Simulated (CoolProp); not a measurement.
A single-stage vapour-compression cycle with R1234yf: evaporating at 213.15 K (dew point), condensing at 283.15 K (bubble point), superheat 0 K, subcooling 2 K, compressor efficiency 0.7, no pressure losses. Each further row changes one setting.

The numbers come from the reference Helmholtz-energy equation of state, Lemmon 2022 in CoolProp.

```
case                              cooling COP  pressure ratio  discharge temperature (K)  refrigerating effect (kJ/kg)  volumetric capacity (kJ/m³)
--------------------------------  -----------  --------------  -------------------------  ----------------------------  ---------------------------
as stated                                1.50            20.8                      311.8                           112                          155
evaporating temperature 218.15 K         1.71            15.5                      308.1                           116                          209
condensing temperature 278.15 K          1.69            17.7                      306.3                           119                          164
subcooling 7 K                           1.59            20.8                      311.8                           119                          164
superheat 10 K                           1.53            20.8                      323.0                           120                          157
compressor efficiency 0.6                1.29            20.8                      324.5                           112                          155
```
